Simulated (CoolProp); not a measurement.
The fluid at 289.79 K and 0.0718 MPa expands adiabatically to 0.00865 MPa with isentropic efficiency 0.7. The same conditions are run with several fluids, on thermodynamics alone (safety and materials aside).

Computed with CoolProp (reference Helmholtz-energy equation of state of each fluid (R245fa: Akasaka 2015; R134a: Tillner-Roth 1994; CHF3 (R23): Penoncello 2003; fluorine: de Reuck 1990)).

```json
[
 {"fluid": "R245fa", "work (kJ/kg)": "24.1", "final temperature (K)": "258.1", "final density (kg/m³)": "0.543"},
 {"fluid": "R134a", "work (kJ/kg)": "31.0", "final temperature (K)": "248.6", "final density (kg/m³)": "0.428"},
 {"fluid": "CHF3 (R23)", "work (kJ/kg)": "42.3", "final temperature (K)": "225.9", "final density (kg/m³)": "0.323"},
 {"fluid": "fluorine", "work (kJ/kg)": "71.3", "final temperature (K)": "200.6", "final density (kg/m³)": "0.197"}
]
```
